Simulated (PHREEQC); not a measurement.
Part of a PHREEQC output (ion-association model, phreeqc.dat) (species under 1e-09 mol/kgw left out):

```
Initial solution 1.

-----------------------------Solution composition------------------------------

	Elements           Molality       Moles

	F                 2.264e-03   2.264e-03
	N(-3)             3.200e-05   3.200e-05

----------------------------Description of solution----------------------------

                                       pH  =   3.040      Charge balance
                                       pe  =   4.000
    Specific Conductance (µS/cm,  25°C)  = 376
                        Density (g/cm³)  =   0.99707
                               Volume (L)  =   1.00298
                        Activity of water  =   1.000
                 Ionic strength (mol/kgw)  =   9.761e-04
                       Mass of water (kg)  =   1.000e+00
                 Total alkalinity (eq/kg)  =  -2.232e-03
                       Temperature (°C)  =  25.00
                  Electrical balance (eq)  =  -6.248e-17
 Percent error, 100*(Cat-|An|)/(Cat+|An|)  =  -0.00
                               Iterations  =   7
                                  Total H  = 1.110148e+02
                                  Total O  = 5.550622e+01

----------------------------Distribution of species----------------------------

                                               Log       Log       Log    mole V
   Species          Molality    Activity  Molality  Activity     Gamma  cm³/mol

   H+              9.441e-04   9.129e-04    -3.025    -3.040    -0.015      0.00
   H2O             5.551e+01   9.999e-01     1.744    -0.000     0.000     18.07
F             2.264e-03
   HF              1.283e-03   1.283e-03    -2.892    -2.892     0.000     12.50
   F-              9.713e-04   9.375e-04    -3.013    -3.028    -0.015     -1.32
   HF2-            4.782e-06   4.617e-06    -5.320    -5.336    -0.015     22.06
N(-3)         3.200e-05
   NH4+            3.200e-05   3.088e-05    -4.495    -4.510    -0.016     17.96

------------------------------Saturation indices-------------------------------

  Phase               SI** log IAP   log K(298 K,   1 atm)

  H2(g)           -14.13    -17.23   -3.10  H2
  H2O(g)           -1.50     -0.00    1.50  H2O
  NH3(g)          -12.51    -10.72    1.80  NH3
  O2(g)           -55.03    -57.92   -2.89  O2

**For a gas, SI = log10(fugacity). Fugacity = pressure * phi / 1 atm.
  For ideal gases, phi = 1.
```

### Question
What share of the F does its main species hold, and what mean charge does dissolved F carry?

### Answer
HF holds 57 % of the F; over all its species the charge per F is -0.43.

No solid was allowed to form. Complexes and solids missing from the database can't appear. Rows of some solids may be left out of the saturation table. The pe isn't typed and stays at its default of 4, so the indices of metals, sulfur and redox gases mean little.
